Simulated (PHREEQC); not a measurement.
11 g of hydrous ferric oxide (600 m²/g; 0.2 weak and 0.005 strong sites per Fe, Dzombak-Morel constants, diffuse double layer) in 1 kg of water with 0.1 mol/kgw of an inert sodium salt and 0.0066 mol/kgw BaCl2, 0.012 mol/kgw PbCl2 and 6.7e-05 mol/kgw NaF, at 25 °C; the pH is set by adding NaOH or the inert anion's acid. O2 is buffered at 0.21 atm. The system is closed to CO2. Precipitation was switched off in this run.

Equilibrium calculation in PHREEQC: ion-association model, wateq4f.dat.

Problem. Predict Ba sorbed (%), F sorbed (%) at pH = 7.5, 8.5, 9.5, 10.5.

Solution. 
```tsv
pH	Ba sorbed (%)	F sorbed (%)
7.5	0.0	81.4
8.5	0.5	40.8
9.5	5.4	7.9
10.5	11.5	0.9
```

Along this series the solution becomes supersaturated in solids that the run did not let form, among them Litharge. Species that the database lacks are ignored. The oxide is taken as insoluble; below pH 4 it would dissolve.
